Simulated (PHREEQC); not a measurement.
PHREEQC input (ion-association model, phreeqc.dat):

```
SOLUTION 1
  temp 9.8
  units mol/kgw
  pH 7 charge
  F 0.2088
  Na 0.0018
  Si 0.025
  N(-3) 0.05
  S(6) 0.00032
END
```

Output:

```
Initial solution 1.

-----------------------------Solution composition------------------------------

	Elements           Molality       Moles

	F                 2.088e-01   2.088e-01
	N(-3)             5.000e-02   5.000e-02
	Na                1.800e-03   1.800e-03
	S(6)              3.200e-04   3.200e-04
	Si                2.500e-02   2.500e-02

----------------------------Description of solution----------------------------

                                       pH  =   2.168      Charge balance
                                       pe  =   4.000
    Specific Conductance (µS/cm,  10°C)  = 4084
                        Density (g/cm³)  =   1.00291
                               Volume (L)  =   1.00278
                        Activity of water  =   0.998
                 Ionic strength (mol/kgw)  =   8.510e-02
                       Mass of water (kg)  =   1.000e+00
                 Total alkalinity (eq/kg)  =  -1.576e-01
                       Temperature (°C)  =   9.80
                  Electrical balance (eq)  =  -7.390e-14
 Percent error, 100*(Cat-|An|)/(Cat+|An|)  =  -0.00
                               Iterations  =  14
                                  Total H  = 1.112701e+02
                                  Total O  = 5.550750e+01

----------------------------Distribution of species----------------------------

                                               Log       Log       Log    mole V
   Species          Molality    Activity  Molality  Activity     Gamma  cm³/mol

   H+              8.141e-03   6.799e-03    -2.089    -2.168    -0.078      0.00
   OH-             5.448e-13   4.240e-13   -12.264   -12.373    -0.109     -4.73
   H2O             5.551e+01   9.976e-01     1.744    -0.001     0.000     18.02
F             2.088e-01
   HF              4.816e-02   4.912e-02    -1.317    -1.309     0.009     11.62
   SiF6-2          2.500e-02   1.010e-02    -1.602    -1.996    -0.394     42.00
   F-              8.065e-03   6.276e-03    -2.093    -2.202    -0.109     -1.48
   HF2-            1.283e-03   1.020e-03    -2.892    -2.991    -0.100     21.28
   NaF             5.075e-06   5.175e-06    -5.295    -5.286     0.009      6.54
H(0)          7.528e-16
   H2              3.764e-16   3.838e-16   -15.424   -15.416     0.009     28.63
N(-3)         5.000e-02
   NH4+            4.995e-02   3.813e-02    -1.301    -1.419    -0.117     17.47
   NH4SO4-         5.300e-05   4.213e-05    -4.276    -4.375    -0.100     32.40
   NH3             1.009e-09   1.029e-09    -8.996    -8.988     0.009     23.49
Na            1.800e-03
   Na+             1.794e-03   1.433e-03    -2.746    -2.844    -0.098     -2.11
   NaF             5.075e-06   5.175e-06    -5.295    -5.286     0.009      6.54
   NaSO4-          6.942e-07   5.566e-07    -6.159    -6.254    -0.096     16.16
   NaOH            5.958e-26   6.076e-26   -25.225   -25.216     0.009     (0)
O(0)          0.000e+00
   O2              0.000e+00   0.000e+00   -66.728   -66.719     0.009     28.92
S(6)          3.200e-04
   SO4-2           2.140e-04   8.578e-05    -3.670    -4.067    -0.397     12.54
   NH4SO4-         5.300e-05   4.213e-05    -4.276    -4.375    -0.100     32.40
   HSO4-           5.234e-05   4.160e-05    -4.281    -4.381    -0.100     39.08
   NaSO4-          6.942e-07   5.566e-07    -6.159    -6.254    -0.096     16.16
Si            2.500e-02
   SiF6-2          2.500e-02   1.010e-02    -1.602    -1.996    -0.394     42.00
   H4SiO4          1.137e-11   1.159e-11   -10.944   -10.936     0.009     53.69
   H3SiO4-         1.783e-19   1.400e-19   -18.749   -18.854    -0.105     27.59
   H2SiO4-2        1.146e-30   4.736e-31   -29.941   -30.325    -0.384     (0)

------------------------------Saturation indices-------------------------------

  Phase               SI** log IAP   log K(282 K,   1 atm)

  Chalcedony       -7.20    -10.93   -3.74  SiO2
  H2(g)           -12.36    -15.42   -3.05  H2
  H2O(g)           -1.92     -0.00    1.92  H2O
  NH3(g)          -11.12     -8.99    2.13  NH3
  O2(g)           -63.96    -66.72   -2.76  O2
  Quartz           -6.72    -10.93   -4.22  SiO2
  SiO2(a)          -8.09    -10.93   -2.84  SiO2

**For a gas, SI = log10(fugacity). Fugacity = pressure * phi / 1 atm.
  For ideal gases, phi = 1.
```

Precipitation was switched off in this run. Constants without temperature data keep their 25 °C values here. SiF6-2 is the database's only silicon fluoride. Rows of some solids may be left out of the saturation table. The pe isn't typed and stays at its default of 4, so the indices of metals, sulfur and redox gases mean little. The printed conductance leaves out ions that have no diffusion coefficient in the database. Solids whose constants lack an enthalpy keep their 25 °C log K in the table.
